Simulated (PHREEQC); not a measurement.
Part of a PHREEQC output (ion-association model, phreeqc.dat) (species under 1e-09 mol/kgw left out):

```
Initial solution 1.

-----------------------------Solution composition------------------------------

	Elements           Molality       Moles

	F                 1.403e-01   1.403e-01
	N(-3)             3.000e-04   3.000e-04

----------------------------Description of solution----------------------------

                                       pH  =   2.153      Charge balance
                                       pe  =   4.000
    Specific Conductance (µS/cm,  75°C)  = 6585
                        Density (g/cm³)  =   0.97582
                               Volume (L)  =   1.02766
                        Activity of water  =   0.998
                 Ionic strength (mol/kgw)  =   8.005e-03
                       Mass of water (kg)  =   1.000e+00
                 Total alkalinity (eq/kg)  =  -1.400e-01
                       Temperature (°C)  =  75.00
                  Electrical balance (eq)  =  -4.675e-11
 Percent error, 100*(Cat-|An|)/(Cat+|An|)  =  -0.00
                               Iterations  =   9
                                  Total H  = 1.111536e+02
                                  Total O  = 5.550622e+01

----------------------------Distribution of species----------------------------

                                               Log       Log       Log    mole V
   Species          Molality    Activity  Molality  Activity     Gamma  cm³/mol

   H+              7.705e-03   7.032e-03    -2.113    -2.153    -0.040      0.00
   H2O             5.551e+01   9.975e-01     1.744    -0.001     0.000     18.48
F             1.403e-01
   HF              1.294e-01   1.297e-01    -0.888    -0.887     0.001     13.82
   F-              5.126e-03   4.614e-03    -2.290    -2.336    -0.046     -2.34
   HF2-            2.879e-03   2.596e-03    -2.541    -2.586    -0.045     22.47
N(-3)         3.000e-04
   NH4+            3.000e-04   2.692e-04    -3.523    -3.570    -0.047     18.08

------------------------------Saturation indices-------------------------------

  Phase               SI** log IAP   log K(348 K,   1 atm)

  H2(g)           -12.51    -15.64   -3.13  H2
  H2O(g)           -0.42     -0.00    0.42  H2O
  NH3(g)          -10.29     -9.36    0.93  NH3
  O2(g)           -44.18    -47.28   -3.10  O2

**For a gas, SI = log10(fugacity). Fugacity = pressure * phi / 1 atm.
  For ideal gases, phi = 1.
```

Problem. What share of the F does its main species hold, and what mean charge does dissolved F carry?

Solution. HF holds 92 % of the F; over all its species the charge per F is -0.06.

Precipitation was switched off in this run. Complexes and solids missing from the database can't appear. At this temperature some constants are extrapolated from 25 °C, and those without enthalpy data are left unchanged. Rows of some solids may be left out of the saturation table. The pe isn't typed and stays at its default of 4, so the indices of metals, sulfur and redox gases mean little. The printed conductance leaves out ions that have no diffusion coefficient in the database. Solids whose constants lack an enthalpy keep their 25 °C log K in the table.
